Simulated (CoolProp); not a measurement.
A single-stage vapour-compression cycle with the fluid: evaporating at 296.15 K (dew point), condensing at 331.15 K (bubble point), superheat 0 K, subcooling 0 K, compressor efficiency 0.7, no pressure losses. The same conditions are run with several fluids, on thermodynamics alone (safety and materials aside).

The numbers come from the reference Helmholtz-energy equation of state of each fluid (cyclohexane: Zhou 2014; neopentane: Lemmon 2006; carbonyl sulfide: Lemmon 2006; R1224YDZ: Akasaka 2023; isopentane: Lemmon 2006; cyclopentane: Gedanitz 2015) in CoolProp.

| fluid | cooling COP | pressure ratio | discharge temperature (K) | refrigerating effect (kJ/kg) | volumetric capacity (kJ/m³) |
|---|---|---|---|---|---|
| cyclohexane | 5.33 | 4.07 | 341.8 | 326 | 134 |
| neopentane | 4.85 | 2.72 | 331.2 | 221 | 1110 |
| carbonyl sulfide | 4.77 | 2.20 | 365.6 | 196 | 6950 |
| R1224YDZ | 4.97 | 3.03 | 333.4 | 124 | 1090 |
| isopentane | 5.04 | 3.02 | 331.1 | 264 | 689 |
| cyclopentane | 5.36 | 3.42 | 347.2 | 342 | 388 |

The compression ends wet for: neopentane; isopentane.
